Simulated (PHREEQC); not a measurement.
PHREEQC input (ion-association model, wateq4f.dat):

```
SOLUTION 1
  temp 25
  units mol/kgw
  pH 7 charge
  Cs 0.22
  C(4) 0.00045
  K 0.0009
END
```

Output:

```
Initial solution 1.

-----------------------------Solution composition------------------------------

	Elements           Molality       Moles

	C(4)              4.500e-04   4.500e-04
	Cs                2.200e-01   2.200e-01
	K                 9.000e-04   9.000e-04

----------------------------Description of solution----------------------------

                                       pH  =  13.190      Charge balance
                                       pe  =   4.000
                        Activity of water  =   0.992
                 Ionic strength (mol/kgw)  =   2.213e-01
                       Mass of water (kg)  =   1.000e+00
                 Total alkalinity (eq/kg)  =   2.209e-01
                       Total CO2 (mol/kg)  =   4.500e-04
                       Temperature (°C)  =  25.00
                  Electrical balance (eq)  =  -2.190e-14
 Percent error, 100*(Cat-|An|)/(Cat+|An|)  =  -0.00
                               Iterations  =  10
                                  Total H  = 1.112324e+02
                                  Total O  = 5.572757e+01

----------------------------Distribution of species----------------------------

                                               Log       Log       Log    mole V
   Species          Molality    Activity  Molality  Activity     Gamma  cm³/mol

   OH-             2.200e-01   1.537e-01    -0.658    -0.813    -0.156     (0)
   H+              8.144e-14   6.464e-14   -13.089   -13.190    -0.100      0.00
   H2O             5.551e+01   9.925e-01     1.744    -0.003     0.000     18.07
C(4)          4.500e-04
   CO3-2           4.497e-04   1.348e-04    -3.347    -3.870    -0.523     (0)
   HCO3-           2.511e-07   1.858e-07    -6.600    -6.731    -0.131     (0)
   CO2             2.586e-14   2.721e-14   -13.587   -13.565     0.022     (0)
Cs            2.200e-01
   Cs+             2.200e-01   1.633e-01    -0.658    -0.787    -0.129     (0)
H(0)          5.622e-38
   H2              2.811e-38   2.958e-38   -37.551   -37.529     0.022     (0)
K             9.000e-04
   K+              9.000e-04   6.336e-04    -3.046    -3.198    -0.152     (0)
O(0)          8.920e-18
   O2              4.460e-18   4.693e-18   -17.351   -17.329     0.022     (0)

------------------------------Saturation indices-------------------------------

  Phase               SI** log IAP   log K(298 K,   1 atm)

  CO2(g)          -12.10    -13.57   -1.47  CO2
  H2(g)           -34.38    -37.53   -3.15  H2
  H2O(g)           -1.51     -0.00    1.51  H2O
  O2(g)           -14.44    -17.33   -2.89  O2

**For a gas, SI = log10(fugacity). Fugacity = pressure * phi / 1 atm.
  For ideal gases, phi = 1.
```

This is a speciation only: nothing precipitates in the calculation. Species that the database lacks are ignored. Rows of some solids may be left out of the saturation table. The pe isn't typed and stays at its default of 4, so the indices of metals, sulfur and redox gases mean little.
